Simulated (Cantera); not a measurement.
Standard-state values (1 bar) from the NASA 1993 polynomials, evaluated with Cantera. Values are per mole of reaction as written; species without (g) are pure solids or liquids, kept so even where they would boil at 1 bar.

Cr2O3 + 5 N2O(g) ⇌ 8 NO(g) + 2 CrN

| T (K) | ΔH° (kJ) | ΔS° (J/K) | ΔG° (kJ) | log10 K |
|---|---|---|---|---|
| 448 | 1224.8 | 586.8 | 961.9 | -112.16 |
| 598 | ___ | ___ | ___ | ___ |
| 748 | 1221.7 | 582.0 | 786.4 | -54.91 |
| 898 | 1218.5 | 578.1 | 699.4 | -40.68 |
| 1048 | ___ | ___ | ___ | ___ |
| 1198 | 1210.8 | 570.7 | 527.1 | -22.98 |
| 1348 | 1206.7 | 567.5 | 441.7 | -17.12 |
| 1498 | ___ | ___ | ___ | ___ |
| 1648 | 1198.0 | 561.6 | 272.4 | -8.63 |
| 1798 | ___ | ___ | ___ | ___ |

Problem. What belongs in the gaps?

Solution. 
- 598, ΔH° (kJ): 1224.1
- 598, ΔS° (J/K): 585.6
- 598, ΔG° (kJ): 874.0
- 598, log10 K: -76.34
- 1048, ΔH° (kJ): 1214.8
- 1048, ΔS° (J/K): 574.3
- 1048, ΔG° (kJ): 613.0
- 1048, log10 K: -30.55
- 1498, ΔH° (kJ): 1202.4
- 1498, ΔS° (J/K): 564.5
- 1498, ΔG° (kJ): 356.8
- 1498, log10 K: -12.44
- 1798, ΔH° (kJ): 1193.5
- 1798, ΔS° (J/K): 559.0
- 1798, ΔG° (kJ): 188.3
- 1798, log10 K: -5.47
